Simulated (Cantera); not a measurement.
Standard-state values (1 bar) from the NASA 1993 polynomials, evaluated with Cantera. Values are per mole of reaction as written; species without (g) are pure solids or liquids, kept so even where they would boil at 1 bar. The tables hold silica as quartz up to 1696 K and as liquid above; real silica melts near 1996 K as cristobalite.

Task: Between 300 and 1298 K, where is each reaction favourable under standard conditions?
- 12 F(g) + 3 SiO2 = 2 O3(g) + 3 SiF4(g)

Result: 
- 12 F(g) + 3 SiO2 = 2 O3(g) + 3 SiF4(g): ΔG° is -2571 kJ at 300 K and -1794 kJ at 1298 K; it stays negative (K > 1). ΔH° is -2848 kJ and ΔS° -812 J/K at 1298 K.
